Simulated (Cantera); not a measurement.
Charge: 1 mol CHF3, 0.024 mol Si, equilibrated at 2250 K and 100000 Pa.

Cantera equilibrium calculation (NASA polynomials, part measured and part estimated; ideal gas, pure solids and liquids). Candidate condensed phases: C, C6H6, C7H8, C8H18, Si, SiC; 113 gas species. The tables' values for C2F4 are old estimates; treat these amounts as uncertain. Gases not in the tables: C2F6 and larger saturated fluorocarbons. Equilibrium is a limit: real reactors are often held back by kinetics, nucleation or transport.

Base state: HF 0.650, CF4 0.285, CF2 0.0372, SiF4 0.0156, F 0.00687, CF3 0.00507, CF 9.49e-5, CHF3 4.99e-5 (mole fractions); condensed: C(graphite).

Task: What changes in the equilibrium state with this change: Si from 0.024 to 0.12 mol?

Result: 
```json
[
 {"species": "HF", "before": "0.650", "after": "0.652"},
 {"species": "CF4", "before": "0.285", "after": "0.226"},
 {"species": "SiF4", "before": "0.0156", "after": "0.0782"},
 {"species": "CF2", "before": "0.0372", "after": "0.0332"},
 {"species": "SiF3", "before": "4.05e-6", "after": "2.15e-5"},
 {"species": "C2F4", "before": "1.08e-5", "after": "8.57e-6"},
 {"species": "CF3", "before": "0.00507", "after": "0.00426"},
 {"species": "C(graphite), mol", "before": "0.496", "after": "0.595"}
]
```
The tables' values for SiF3 are old estimates; treat these amounts as uncertain.
